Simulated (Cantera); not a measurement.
A perfectly stirred reactor is fed with C₂H₆ : O₂ : N₂ = 1 : 7.45 : 32 (molar parts), equivalence ratio 0.47, at 2.07 atm; it is adiabatic with a 750 K inlet, and is followed from long to short residence time, starting on the burning branch (τ in s: 0.036, 0.016, 0.0068, 0.003, 0.0013, 0.00057, 0.00025, 0.00011, 4.8e-05, 2.1e-05).

Model: GRI-Mech 3.0 (53 species, 325 reactions), integrated in Cantera.

x: mole fraction; the columns are a selection and need not sum to one.

```csv
τ (s),T (K),x C₂H₆,x O₂,x HO₂,x CH₂CO,x H₂
0.036,1717,2.17e-6,0.0964,2.70e-6,3.97e-6,5.24e-5
0.016,1712,3.71e-6,0.0964,4.37e-6,6.56e-6,8.70e-5
0.0068,1705,(withheld),0.0966,(withheld),(withheld),(withheld)
0.0030,1695,1.13e-5,0.0969,1.15e-5,1.64e-5,0.000240
0.0013,1677,(withheld),0.0975,(withheld),(withheld),(withheld)
0.00057,1649,3.86e-5,0.0988,2.91e-5,3.75e-5,0.000614
0.00025,1599,8.62e-5,0.102,4.92e-5,6.34e-5,0.000985
0.00011,750,0.0247,0.184,<1e-12,<1e-12,<1e-12
4.8e-5,750,0.0247,0.184,<1e-12,<1e-12,<1e-12
2.1e-5,750,0.0247,0.184,<1e-12,<1e-12,<1e-12
```

Fill in the missing entries.


- 0.0068, x C₂H₆: 6.53e-6
- 0.0068, x HO₂: 7.22e-6
- 0.0068, x CH₂CO: 1.07e-5
- 0.0068, x H₂: 0.000147
- 0.0013, x C₂H₆: 2.03e-5
- 0.0013, x HO₂: 1.84e-5
- 0.0013, x CH₂CO: 2.47e-5
- 0.0013, x H₂: 0.000389
